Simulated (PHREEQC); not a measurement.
PHREEQC input (ion-association model, wateq4f.dat):

```
SOLUTION_MASTER_SPECIES
  An  An-  0  An  62.0  # stands for a non-complexing anion
SOLUTION_SPECIES
  An- = An-
    -log_k 0
    -gamma 3.0 0
PHASES
  Fix_H+
    H+ = H+
    -log_k 0
SOLUTION 1
  temp 25
  units mmol/kgw
  pH 7 charge
  Cl 0.854
  Cd 0.017
  Pb 0.24
  Ni 0.17
  Na 300
  An 300
END
SELECTED_OUTPUT 1
  -reset false
  -pH true
  -pe true
  -ionic_strength true
  -water true
  -totals Cd Cl Na Ni Pb
  -molalities Hfo_wOH Hfo_wOH2+ Hfo_wO- Hfo_sOH Hfo_sOH2+ Hfo_sO- Hfo_sONi+ Hfo_wONi+ Hfo_sOCd+ Hfo_wOCd+
    Hfo_sOPb+ Hfo_wOPb+
  -saturation_indices Cd(OH)2 CdOHCl Litharge Cotunnite Laurionite Ni(OH)2 Halite
USER_PUNCH 1
  -headings sigma psi
  10 PUNCH EDL("sigma", "Hfo"), EDL("psi", "Hfo")
PRINT
  -reset false
USE solution 1
SURFACE 1
  Hfo_wOH 0.00224719 600 1
  Hfo_sOH 5.61798e-05
EQUILIBRIUM_PHASES 1
  Fix_H+ -4 HAn 10
    -force_equality true
  O2(g) -0.68 10
END
# ... the last block is repeated for the other 12 points of pH, with NaOH or the acid as the point needs
```

Selected output (columns that matter, 13 of 13 rows; pH added in front):

```
pH	mu	Cd	Cl	Na	Ni	Pb	si_Cd(OH)2	si_CdOHCl	si_Litharge	si_Cotunnite	si_Ni(OH)2	si_Halite	sigma	psi
4	0.30233	1.7e-05	0.000854	0.3	0.00017	0.00018713	-10.977	-8.0791	-8.9951	-5.9744	-7.1175	-5.4819	0.34949	0.12287
4.5	0.30212	1.6999e-05	0.000854	0.3	0.00016998	0.00017454	-9.9766	-7.579	-8.0253	-6.0045	-6.1175	-5.4818	0.31972	0.11839
5	0.30179	1.6995e-05	0.000854	0.3	0.00016987	0.00012556	-8.9767	-7.0788	-7.1685	-6.1472	-5.1177	-5.4815	0.27259	0.11042
5.5	0.30136	1.6963e-05	0.000854	0.3	0.00016906	4.1438e-05	-7.9774	-6.5791	-6.6506	-6.6284	-4.1197	-5.481	0.21833	0.099428
6	0.30108	1.6744e-05	0.000854	0.3	0.00016359	7.3356e-06	-6.983	-6.0845	-6.4048	-7.3821	-3.134	-5.4808	0.16503	0.085839
6.5	0.30083	1.5438e-05	0.000854	0.3	0.00013493	1.1644e-06	-6.0183	-5.6197	-6.2111	-8.1882	-2.2176	-5.4807	0.11941	0.070761
7	0.30067	1.0601e-05	0.000854	0.30017	6.6649e-05	2.0686e-07	-5.1816	-5.2829	-5.9829	-8.9598	-1.5241	-5.4803	0.084436	0.055805
7.5	0.3007	3.7781e-06	0.00085399	0.30047	1.7017e-05	4.1282e-08	-4.6301	-5.2312	-5.7448	-9.7215	-1.1175	-5.4798	0.055001	0.039821
8	0.30077	7.4583e-07	0.00085399	0.30067	2.9869e-06	9.4686e-09	-4.3359	-5.437	-5.5397	-10.516	-0.8749	-5.4795	0.02729	0.021188
8.5	0.30085	1.1915e-07	0.00085399	0.30085	4.6902e-07	2.92e-09	-4.136	-5.7371	-5.3562	-11.333	-0.685	-5.4793	0.0009729	0.00077681
9	0.30094	1.891e-08	0.00085398	0.30102	7.6571e-08	1.3225e-09	-3.9468	-6.0479	-5.1695	-12.146	-0.4973	-5.479	-0.025825	-0.020101
9.5	0.30107	3.3868e-09	0.00085398	0.30124	1.6856e-08	9.4225e-10	-3.7306	-6.3317	-4.9537	-12.931	-0.2814	-5.4787	-0.055846	-0.040311
10	0.30128	8.399e-10	0.00085398	0.30156	9.9848e-09	1.198e-09	-3.4569	-6.5581	-4.6801	-13.657	-0.0078	-5.4783	-0.091054	-0.058889
```

Species that the database lacks are ignored.
